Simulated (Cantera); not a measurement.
Input (Python, Cantera) and output of one run.

```python
import numpy as np
import cantera as ct

gas_names = """
    C CN CO CO2 C2 CCN CNC C2N2 C2O C3 C3O2 C4 C4N2 C5 Cu CuO Cu2 N NCO NO NO2 NO3 N2 N2O O O2 O3
""".split()
cond_names = """
    C(gr) Cu(cr) Cu(L) CuO(s) Cu2O(s) Cu2O(L)
""".split()


# ... load() reads the species with a 1 bar reference pressure and builds the phases ...
atoms = {
    'Cu2O': {'Cu': 2, 'O': 1},
    'C': {'C': 1},
    'N2': {'N': 2},
    'CO': {'C': 1, 'O': 1},
}
top_T = {'C(gr)': 4500, 'CuO(s)': 1390}  # K; cautious upper limits of use, not melting points


# ... equilibrate(T, P, feed) seeds the gas with the atoms and calls Mixture.equilibrate('TP', solver="vcs", rtol=1e-11, max_steps=5000) ...
results = []
feed = {'Cu2O': 1, 'C': 1.5, 'N2': 2.7, 'CO': 1.9}  # mol
T = 1700  # K
P = 36  # Pa
mix = equilibrate(T, P, feed)
results.append((T, P, feed, dict(zip(mix.species_names, mix.species_moles))))
x = sorted(zip(gas.X, gas.species_names), reverse=True)
print(f"T = {T:g} K  P = {P:g} Pa  gas = {mix.phase_moles(0):.4g} mol")
print("   x: " + "  ".join(f"{s} {v:.3e}" for v, s in x if v > 0.0001))
print("   condensed (mol): " + ("  ".join(f"{mix.phase(i).name} {mix.phase_moles(i):.4g}"
      for i in range(1, mix.n_phases) if mix.phase_moles(i) > 1e-12) or "none"))
```

Result:

```
T = 1700 K  P = 36 Pa  gas = 7.599 mol
   x: CO 3.817e-01  N2 3.553e-01  Cu 2.628e-01  Cu2 1.894e-04
   condensed (mol): C(gr) 0.5
```

Equilibrium computed with Cantera from the NASA thermochemical tables; the gas is ideal and each condensed phase is pure.
